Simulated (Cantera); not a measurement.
Input (Python, Cantera) and output of one run.

```python
import numpy as np
import cantera as ct

gas_names = """
    C CCL CCL2 CCL3 CCL4 CH CHCL CHCL3 CH2 CH2CL2 CH3 CH3CL CH4 C2 C2CL2 C2CL4 C2CL6 C2H C2HCL
    C2H2,acetylene C2H2,vinylidene C2H3,vinyl C2H4 C2H5 C2H6 C3 C3H3,propargyl C3H4,allene C3H4,propyne
    C3H4,cyclo- C3H5,allyl C3H6,propylene C3H6,cyclo- C3H7,n-propyl C3H7,i-propyl C3H8 C4 C4H2
    C4H4,1,3-cyclo- C4H6,butadiene C4H6,2-butyne C4H6,cyclo- C4H8,1-butene C4H8,cis2-buten
    C4H8,tr2-butene C4H8,isobutene C4H8,cyclo- C4H9,n-butyl C4H9,i-butyl C4H9,s-butyl C4H9,t-butyl
    C4H10,isobutane C4H10,n-butane C5 C5H6,1,3cyclo- C5H8,cyclo- C5H10,1-pentene C5H10,cyclo-
    C5H11,pentyl C5H11,t-pentyl C5H12,n-pentane C5H12,i-pentane CH3C(CH3)2CH3 C6H2 C6H5,phenyl C6H6
    C6H10,cyclo- C6H12,1-hexene C6H12,cyclo- C6H13,n-hexyl C7H7,benzyl C7H8 C7H14,1-heptene
    C7H15,n-heptyl C7H16,n-heptane C8H8,styrene C8H10,ethylbenz C8H16,1-octene C8H17,n-octyl
    C8H18,isooctane C8H18,n-octane C9H19,n-nonyl C10H8,naphthale C10H21,n-decyl C12H9,o-bipheny
    C12H10,bipheny CL CL2 H HCL H2 Ti TiCL TiCL2 TiCL3 TiCL4
""".split()
cond_names = """
    C(gr) C6H6(L) C7H8(L) C8H18(L),n-octa Ti(a) Ti(b) Ti(L) TiC(s) TiC(L) TiCL2(s) TiCL3(s) TiCL4(L)
""".split()


def load(file, names, dense=False):
    # The tables refer to 1 bar. Condensed volumes are neglected.
    table = {s.name: s for s in ct.Species.list_from_file(file)}
    out = []
    for n in names:
        d = dict(table[n].input_data)
        d["thermo"] = dict(d["thermo"], **{"reference-pressure": 1e5})
        if dense:
            d["equation-of-state"] = {"model": "constant-volume", "density": "1e6 g/cm^3"}
        out.append(ct.Species.from_dict(d))
    return out


gas = ct.Solution(thermo="ideal-gas", species=load("nasa_gas.yaml", gas_names))
cond = {s.name: ct.Solution(thermo="fixed-stoichiometry", species=[s], name=s.name)
        for s in load("nasa_condensed.yaml", cond_names, dense=True)}
atoms = {
    'TiCl4': {'Ti': 1, 'CL': 4},
    'H2': {'H': 2},
    'CH4': {'C': 1, 'H': 4},
}
top_T = {'C(gr)': 4500, 'TiCL2(s)': 1300, 'TiCL3(s)': 1000}  # K; cautious upper limits of use, not melting points


def equilibrate(T, P, feed):
    n = {}
    for name, mol in feed.items():
        for a, k in atoms[name].items():
            n[a] = n.get(a, 0.0) + k * mol
    gas.TPX = T, P, n
    mass = sum(n.values()) * gas.mean_molecular_weight
    gas.equilibrate("TP")
    valid = [c for c in cond.values() if c.min_temp <= T <= top_T.get(c.name, c.max_temp)]
    mix = ct.Mixture([(gas, mass / gas.mean_molecular_weight)] + [(c, 0.0) for c in valid])
    mix.T, mix.P = T, P
    mix.equilibrate("TP", solver="vcs", rtol=1e-11, max_steps=5000)
    return mix


results = []
feed = {'TiCl4': 1, 'H2': 40, 'CH4': 2.7}  # mol
T = 1400  # K
P = 10000  # Pa
mix = equilibrate(T, P, feed)
results.append((T, P, feed, dict(zip(mix.species_names, mix.species_moles))))
print(gas.report(threshold=1e-06))
for i in range(1, mix.n_phases):
    print(f"{mix.phase(i).name:16s} {mix.phase_moles(i):12.5e} mol")
```

Output:

```
       temperature   1400 K
          pressure   10000 Pa
           density   0.0042398 kg/m^3
  mean mol. weight   4.9353 kg/kmol
   phase of matter   gas

                          1 kg             1 kmol
                     ---------------   ---------------
          enthalpy        5.1407e+06        2.5371e+07  J
   internal energy        2.7822e+06        1.3731e+07  J
           entropy             41160        2.0314e+05  J/K
    Gibbs function       -5.2483e+07       -2.5902e+08  J
 heat capacity c_p              6508             32119  J/K
 heat capacity c_v            4823.3             23804  J/K

                      mass frac. Y      mole frac. X     chem. pot. / RT
                     ---------------   ---------------   ---------------
               CH4         0.0011768        0.00036203           -43.654
    C2H2,acetylene        1.2167e-05        2.3062e-06           -24.922
                CL        7.9883e-06        1.1121e-06            -27.51
                 H        3.0059e-06        1.4717e-05           -10.398
               HCL           0.62062          0.084013           -37.908
                H2           0.37396           0.91548           -20.795
             TiCL3         0.0034453        0.00011026           -103.25
             TiCL4        0.00075138        1.9552e-05           -130.76
     [  +88 minor]        2.0215e-05        1.0855e-06

C(gr)             1.68879e+00 mol
Ti(b)             0.00000e+00 mol
TiC(s)            9.93813e-01 mol
TiCL4(L)          0.00000e+00 mol
```

Cantera equilibrium calculation (NASA polynomials, part measured and part estimated; ideal gas, pure solids and liquids). TiC: taken at fixed stoichiometry.
